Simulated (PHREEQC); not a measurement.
PHREEQC input (ion-association model, phreeqc.dat):

```
SOLUTION 1
  temp 25
  units mmol/kgw
  pH 7 charge
  Cl 0.89
  K 0.89
END
USE solution 1
INCREMENTAL_REACTIONS true
KINETICS 1
  Quartz
    -formula SiO2
    -m0 0.23
    -parms 10 1
  -steps 4.375e+06 4.375e+06 4.37e+06 4.38e+06 4.38e+06 4.37e+06 4.37e+06 4.38e+06 4.38e+06 4.37e+06 4.37e+06 4.38e+06 4.38e+06 4.37e+06 4.37e+06 4.38e+06
  -cvode true
EQUILIBRIUM_PHASES 1
  O2(g) -0.68 10
SELECTED_OUTPUT 1
  -reset false
  -pH true
  -pe true
  -ionic_strength true
  -water true
  -kinetic_reactants Quartz
  -totals Cl K Si
  -molalities H+ K+ H4SiO4 Cl- OH- O2 H3SiO4- H2SiO4-2
  -saturation_indices Quartz SiO2(a) Sylvite
PRINT
  -reset false
END
```

Selected output (columns that matter, 16 of 16 rows; time (s) added in front):

```
time (s)	pH	mu	Si	m_H+	m_H4SiO4	m_OH-	si_Quartz	si_SiO2(a)	dk_Quartz
4.375e+06	6.9964	0.0008901	2.041e-07	1.0414e-07	2.0379e-07	1.0383e-07	-2.7103	-3.9789	-2.041e-07
8.75e+06	6.9957	0.0008901	4.078e-07	1.0429e-07	4.0718e-07	1.0368e-07	-2.4097	-3.6783	-2.037e-07
1.312e+07	6.9951	0.0008901	6.1087e-07	1.0444e-07	6.0995e-07	1.0352e-07	-2.2342	-3.5028	-2.0307e-07
1.75e+07	6.9945	0.0008901	8.1401e-07	1.046e-07	8.1278e-07	1.0337e-07	-2.1095	-3.3781	-2.0314e-07
2.188e+07	6.9938	0.0008901	1.0167e-06	1.0475e-07	1.0152e-06	1.0322e-07	-2.0129	-3.2815	-2.0274e-07
2.625e+07	6.9932	0.0008901	1.2186e-06	1.049e-07	1.2168e-06	1.0307e-07	-1.9343	-3.2029	-2.0188e-07
3.062e+07	6.9926	0.0008901	1.4201e-06	1.0505e-07	1.418e-06	1.0293e-07	-1.8678	-3.1364	-2.0149e-07
3.5e+07	6.992	0.0008901	1.6217e-06	1.052e-07	1.6193e-06	1.0278e-07	-1.8102	-3.0788	-2.0156e-07
3.938e+07	6.9913	0.0008901	1.8228e-06	1.0535e-07	1.8201e-06	1.0263e-07	-1.7594	-3.028	-2.0116e-07
4.375e+07	6.9907	0.00089011	2.0232e-06	1.055e-07	2.0201e-06	1.0249e-07	-1.7141	-2.9827	-2.0031e-07
4.812e+07	6.9901	0.00089011	2.2231e-06	1.0565e-07	2.2198e-06	1.0234e-07	-1.6732	-2.9418	-1.9992e-07
5.25e+07	6.9895	0.00089011	2.4231e-06	1.058e-07	2.4195e-06	1.022e-07	-1.6358	-2.9044	-1.9999e-07
5.688e+07	6.9889	0.00089011	2.6227e-06	1.0595e-07	2.6188e-06	1.0205e-07	-1.6014	-2.87	-1.996e-07
6.125e+07	6.9883	0.00089011	2.8214e-06	1.061e-07	2.8172e-06	1.0191e-07	-1.5696	-2.8383	-1.9875e-07
6.562e+07	6.9877	0.00089011	3.0198e-06	1.0624e-07	3.0153e-06	1.0177e-07	-1.5401	-2.8088	-1.9837e-07
7e+07	6.9871	0.00089011	3.2182e-06	1.0639e-07	3.2135e-06	1.0163e-07	-1.5125	-2.7811	-1.9843e-07
```

Species that the database lacks are ignored.
